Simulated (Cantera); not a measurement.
Cantera with NASA thermochemical tables; ideal gases at 1 bar, condensed phases pure. Values are per mole of reaction as written; species without (g) are pure solids or liquids, kept so even where they would boil at 1 bar. VN, VO: taken at fixed stoichiometry.

VO + N(g) → V + NO(g)

```tsv
T (K)	ΔH° (kJ)	ΔS° (J/K)	ΔG° (kJ)	log10 K
575	46.5	38.2	24.5	-2.23
675	[?]	[?]	[?]	[?]
775	43.2	33.4	17.4	-1.17
875	41.6	31.4	14.1	-0.84
975	39.9	29.6	11.1	-0.59
1075	[?]	[?]	[?]	[?]
1175	36.4	26.3	5.5	-0.25
1275	34.6	24.8	3.0	-0.12
1375	32.8	23.4	0.6	-0.02
1475	[?]	[?]	[?]	[?]
1575	[?]	[?]	[?]	[?]
```

**Question.** Some entries are withheld; supply them.

**Answer.** 
- 675, ΔH° (kJ): 44.9
- 675, ΔS° (J/K): 35.6
- 675, ΔG° (kJ): 20.8
- 675, log10 K: -1.61
- 1075, ΔH° (kJ): 38.2
- 1075, ΔS° (J/K): 27.9
- 1075, ΔG° (kJ): 8.2
- 1075, log10 K: -0.40
- 1475, ΔH° (kJ): 30.9
- 1475, ΔS° (J/K): 22.1
- 1475, ΔG° (kJ): -1.7
- 1475, log10 K: 0.06
- 1575, ΔH° (kJ): 29.1
- 1575, ΔS° (J/K): 20.9
- 1575, ΔG° (kJ): -3.9
- 1575, log10 K: 0.13
